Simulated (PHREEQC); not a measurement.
PHREEQC input (ion-association model, wateq4f.dat):

```
SOLUTION 1
  temp 25
  units mmol/kgw
  pH 7 charge
  Cl 495.6
  K 3.2
  Na 490
END
```

Output (species under 1e-10 mol/kgw left out):

```
Initial solution 1.

-----------------------------Solution composition------------------------------

	Elements           Molality       Moles

	Cl                4.956e-01   4.956e-01
	K                 3.200e-03   3.200e-03
	Na                4.900e-01   4.900e-01

----------------------------Description of solution----------------------------

                                       pH  =   2.736      Charge balance
                                       pe  =   4.000
                        Activity of water  =   0.983
                 Ionic strength (mol/kgw)  =   4.956e-01
                       Mass of water (kg)  =   1.000e+00
                 Total alkalinity (eq/kg)  =  -2.400e-03
                       Temperature (°C)  =  25.00
                  Electrical balance (eq)  =   6.190e-11
 Percent error, 100*(Cat-|An|)/(Cat+|An|)  =   0.00
                               Iterations  =   6
                                  Total H  = 1.110148e+02
                                  Total O  = 5.550622e+01

----------------------------Distribution of species----------------------------

                                               Log       Log       Log    mole V
   Species          Molality    Activity  Molality  Activity     Gamma  cm³/mol

   H+              2.400e-03   1.835e-03    -2.620    -2.736    -0.117      0.00
   H2O             5.551e+01   9.831e-01     1.744    -0.007     0.000     18.07
Cl            4.956e-01
   Cl-             4.956e-01   3.192e-01    -0.305    -0.496    -0.191     (0)
K             3.200e-03
   K+              3.200e-03   2.061e-03    -2.495    -2.686    -0.191     (0)
Na            4.900e-01
   Na+             4.900e-01   3.474e-01    -0.310    -0.459    -0.149     (0)

------------------------------Saturation indices-------------------------------

  Phase               SI** log IAP   log K(298 K,   1 atm)

  H2(g)           -13.47    -16.62   -3.15  H2
  H2O(g)           -1.52     -0.01    1.51  H2O
  Halite           -2.54     -0.96    1.58  NaCl
  O2(g)           -56.26    -59.15   -2.89  O2

**For a gas, SI = log10(fugacity). Fugacity = pressure * phi / 1 atm.
  For ideal gases, phi = 1.
```

This is a speciation only: nothing precipitates in the calculation. Rows of some solids may be left out of the saturation table. The pe isn't typed and stays at its default of 4, so the indices of metals, sulfur and redox gases mean little.
